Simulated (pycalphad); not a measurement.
An equivalent pycalphad script:

```python
from pycalphad import Database, equilibrium, calculate, variables as v
import numpy as np
db = Database('COST507.tdb')
comps = ['SI', 'MN', 'VA']
phases = ['BCC_A2', 'CBCC_A12', 'CUB_A13', 'DIAMOND_A4', 'FCC_A1', 'LIQUID', 'MN11SI19', 'MN3SI', 'MN5SI3', 'MN6SI', 'MN9SI2', 'MNSI']
eq = equilibrium(db, comps, phases, {v.X('MN'): 0.4456, v.T: np.arange(2350, 499, -100), v.P: 101325, v.N: 1}, output=['HM', 'SM'])
```

CALPHAD calculation (pycalphad, COST 507 light-alloy database (1999)), 1 atm. No gas phase is included, though pure Mn would boil below 2350 K. The database dates from 1999; later assessments differ in places, in temperatures and in the compounds included. Amounts are mole fractions of atoms. Kinetics are ignored, which matters at the lower temperatures.

Results at three of the temperatures:

```
T = 1350.00 K, P = 101325 Pa, N = 1 mol of atoms
G = -87624 J/mol, H = 3979 J/mol, S = 67.85 J/(mol K)  (SER reference)
chemical potentials (J/mol): Si -51687, Mn -132335
phase             fraction      x(Si)      x(Mn)
MNSI                0.5920     0.5000     0.5000
MN11SI19            0.4080     0.6333     0.3667
```

```
T = 850.00 K, P = 101325 Pa, N = 1 mol of atoms
G = -56964 J/mol, H = -11011 J/mol, S = 54.06 J/(mol K)  (SER reference)
chemical potentials (J/mol): Si -29492, Mn -91143
phase             fraction      x(Si)      x(Mn)
MNSI                0.5920     0.5000     0.5000
MN11SI19            0.4080     0.6333     0.3667
```

```
T = 650.00 K, P = 101325 Pa, N = 1 mol of atoms
G = -46848 J/mol, H = -16391 J/mol, S = 46.86 J/(mol K)  (SER reference)
chemical potentials (J/mol): Si -20875, Mn -79161
phase             fraction      x(Si)      x(Mn)
MNSI                0.5920     0.5000     0.5000
MN11SI19            0.4080     0.6333     0.3667
```

Changes of the phase set, refined by bisection:

```json
[
 {"T (K)": "1522.7", "phases above": "liquid", "phases below": "liquid + MNSI"},
 {"T (K)": "1423.4", "phases above": "liquid + MNSI", "phases below": "MN11SI19 + MNSI"}
]
```

Database names, with the compositions (at.%) that they take in these runs: MNSI: Si 50 Mn 50; MN11SI19: Si 63 Mn 37.
